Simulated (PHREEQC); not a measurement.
Model water analysis in mmol/kgw, 20 °C, pH 2.2, pe 12.7:

| constituent | mmol/kgw |
|---|---|
| Na | 9.84 |
| K | 10.7 |
| Ca | 12.4 |
| Mg | 8.61 |
| Cl | 7.12 |
| S(6) | 33.2 |
| Sr | 0.136 |

Na is adjusted to close the charge balance.
Valence states are taken as typed.

All values are PHREEQC results (ion-association model, phreeqc.dat), not measurements.

```json
{
  "ionic_strength": "0.0841 mol/kgw",
  "specific_conductance": "6360 µS/cm",
  "density": "1.002 g/cm³",
  "total_alkalinity": "-13.1 meq/kg"
}
```

```
species  molality  activity   log γ
-------  --------  --------  ------
SO4-2      0.0192   0.00764  -0.401
K+         0.0102   0.00795  -0.109
Ca+2      0.00797   0.00329  -0.384
H+        0.00757   0.00631  -0.079
Na+       0.00717   0.00571  -0.099
Cl-       0.00712   0.00556  -0.108
HSO4-     0.00531   0.00421  -0.101
Mg+2      0.00519   0.00222  -0.369
CaSO4     0.00422   0.00430   0.008
```

No solid was allowed to form. Examples of supersaturated solids here: Celestite. Others may be too.
